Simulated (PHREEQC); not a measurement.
H2SO4 is added in steps, without added water, to 1 kg of water holding 0.019 mol/kgw CaCl2 and 0.00024 mol/kgw Na2HPO4, at 25 °C. Oxygen alone is held at its pressure in air (log pO2 = -0.68). The system is closed to CO2. Only these solids could form: Gypsum, Portlandite, Hydroxyapatite, Halite, Mirabilite.

Base run: PHREEQC, ion-association model, wateq4f.dat. Each further column changes one thing. The table gives pH.

```csv
H2SO4 added (mol),base,diluted 2-fold with water,0.00025 mol/kgw Na2SO4 added,0.0025 mol/kgw (CH3)4NCl added,no solid may form
0,5.83,…,5.83,5.83,7.62
1.375e-05,5.81,6.07,5.81,5.81,7.29
2.406e-05,5.80,6.05,5.80,5.80,7.08
3.781e-05,5.78,6.02,5.79,5.79,6.85
4.812e-05,5.77,…,5.78,5.78,6.70
6.187e-05,5.76,5.18,5.76,5.77,6.51
7.219e-05,5.75,4.66,5.75,5.76,6.36
8.594e-05,5.74,4.34,5.74,5.75,6.14
9.625e-05,5.73,…,5.74,5.74,5.95
0.00011,5.57,4.06,5.57,5.57,5.57
```

Complete the blanks.


- 0, diluted 2-fold with water: 6.10
- 4.812e-05, diluted 2-fold with water: 6.01
- 9.625e-05, diluted 2-fold with water: 4.20

H3PO4, which wateq4f.dat lacks, is added to it with the constant of phreeqc.dat. (CH3)4N+ isn't in the database: it is added as a free cation with an ion size of 4 Å. In at least one series the solution becomes supersaturated in solids that the run did not let form, among them Hydroxyapatite.
